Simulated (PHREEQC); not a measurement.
Solution A (170 mmol/kgw H3PO4 and 1.8 mmol/kgw Na2CO3) is mixed with solution B (9.5 mmol/kgw CuCl2, 30 mmol/kgw HNO3 and 4.6 mmol/kgw NaCl) at 62 °C; shares are by mass of water, 1 kg in all. Oxygen alone is held at its pressure in air (log pO2 = -0.68). The system is closed to CO2. Only these solids could form: Tenorite, Malachite, Atacamite, Cu2(OH)3NO3, Cu3(PO4)2:3H2O, Halite, Nahcolite, Natron.

Equilibrium calculation in PHREEQC: ion-association model, wateq4f.dat.

```csv
share of solution B,pH,Cu+2 (mol/kgw),CuCl+ (mol/kgw)
0,1.62,0,0
0.1,1.62,0.000935,1.49e-5
0.2,1.61,0.00184,5.70e-5
0.3,1.61,___,0.000123
0.4,1.61,0.00359,0.000211
0.5,1.61,0.00443,0.000319
0.6,1.61,0.00525,___
0.7,1.61,0.00606,___
0.8,1.60,___,0.000744
0.9,1.60,0.00763,0.000915
1,1.60,0.00839,0.00110
```

Q: What belongs in the gaps?

A: 
- 0.3, Cu+2 (mol/kgw): 0.00273
- 0.6, CuCl+ (mol/kgw): 0.000444
- 0.7, CuCl+ (mol/kgw): 0.000586
- 0.8, Cu+2 (mol/kgw): 0.00685

H3PO4, which wateq4f.dat lacks, is added to it with the constant of phreeqc.dat. Away from 25 °C the constants follow the database's enthalpies or fits; those with neither stay at their 25 °C values. The database has no phosphate complexes of Cu.
